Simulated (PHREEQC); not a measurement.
PHREEQC input (ion-association model, wateq4f.dat):

```
SOLUTION 1
  temp 25
  units mol/kgw
  pH 7 charge
  S(6) 0.00083
  Ag 0.00166
  N(5) 0.00034
  Na 0.00034
END
```

Output (species under 1e-12 mol/kgw left out):

```
Initial solution 1.

-----------------------------Solution composition------------------------------

	Elements           Molality       Moles

	Ag                1.660e-03   1.660e-03
	N(5)              3.400e-04   3.400e-04
	Na                3.400e-04   3.400e-04
	S(6)              8.300e-04   8.300e-04

----------------------------Description of solution----------------------------

                                       pH  =   6.982      Charge balance
                                       pe  =   4.000
                        Activity of water  =   1.000
                 Ionic strength (mol/kgw)  =   2.787e-03
                       Mass of water (kg)  =   1.000e+00
                 Total alkalinity (eq/kg)  =  -3.917e-19
                       Temperature (°C)  =  25.00
                  Electrical balance (eq)  =  -3.747e-16
 Percent error, 100*(Cat-|An|)/(Cat+|An|)  =  -0.00
                               Iterations  =   4
                                  Total H  = 1.110124e+02
                                  Total O  = 5.551056e+01

----------------------------Distribution of species----------------------------

                                               Log       Log       Log    mole V
   Species          Molality    Activity  Molality  Activity     Gamma  cm³/mol

   H+              1.099e-07   1.041e-07    -6.959    -6.982    -0.023      0.00
   OH-             1.019e-07   9.613e-08    -6.992    -7.017    -0.025     (0)
   H2O             5.551e+01   9.999e-01     1.744    -0.000     0.000     18.07
Ag            1.660e-03
   Ag+             1.639e-03   1.547e-03    -2.785    -2.811    -0.025     (0)
   AgSO4-          2.056e-05   1.940e-05    -4.687    -4.712    -0.025     (0)
   AgNO3           2.540e-07   2.541e-07    -6.595    -6.595     0.000     (0)
   AgOH            1.485e-08   1.486e-08    -7.828    -7.828     0.000     (0)
N(5)          3.400e-04
   NO3-            3.397e-04   3.203e-04    -3.469    -3.494    -0.026     (0)
   AgNO3           2.540e-07   2.541e-07    -6.595    -6.595     0.000     (0)
Na            3.400e-04
   Na+             3.389e-04   3.200e-04    -3.470    -3.495    -0.025     (0)
   NaSO4-          1.092e-06   1.032e-06    -5.962    -5.987    -0.025     (0)
S(6)          8.300e-04
   SO4-2           8.083e-04   6.433e-04    -3.092    -3.192    -0.099     (0)
   AgSO4-          2.056e-05   1.940e-05    -4.687    -4.712    -0.025     (0)
   NaSO4-          1.092e-06   1.032e-06    -5.962    -5.987    -0.025     (0)
   HSO4-           6.898e-09   6.512e-09    -8.161    -8.186    -0.025     (0)

------------------------------Saturation indices-------------------------------

  Phase               SI** log IAP   log K(298 K,   1 atm)

  Ag2O             -4.24      8.34   12.58  Ag2O
  AgMetal           6.70     -6.81  -13.51  Ag
  H2(g)           -21.96    -25.11   -3.15  H2
  H2O(g)           -1.51     -0.00    1.51  H2O
  Mirabilite       -9.07    -10.18   -1.11  Na2SO4:10H2O
  O2(g)           -39.26    -42.15   -2.89  O2
  Thenardite      -10.00    -10.18   -0.18  Na2SO4

**For a gas, SI = log10(fugacity). Fugacity = pressure * phi / 1 atm.
  For ideal gases, phi = 1.
```

This is a speciation only: nothing precipitates in the calculation. Complexes and solids missing from the database can't appear. Rows of some solids may be left out of the saturation table. The pe isn't typed and stays at its default of 4, so the indices of metals, sulfur and redox gases mean little.
